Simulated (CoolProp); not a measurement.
The fluid at 319.49 K and 0.315 MPa is throttled through a valve to 0.0309 MPa with no heat exchange. The same conditions are run with several fluids, on thermodynamics alone (safety and materials aside).

Values from CoolProp's reference Helmholtz-energy equation of state of each fluid (nitrous oxide: Lemmon 2006; hydrogen sulfide: Lemmon 2006; R1123: Akasaka 2020; R125: Lemmon 2005; cyclopropane: Polt 1992). The equations of Platzer and Polt are older, rougher fits.

Task: Rank nitrous oxide, hydrogen sulfide, R1123, R125, cyclopropane by temperature change (K), highest first.

Result: nitrous oxide (-2.7), R1123 (-3.1), R125 (-3.2), hydrogen sulfide (-4.2), cyclopropane (-5.5)

```tsv
fluid	final density (kg/m³)
nitrous oxide	0.517
hydrogen sulfide	0.403
R1123	0.966
R125	1.42
cyclopropane	0.500
```
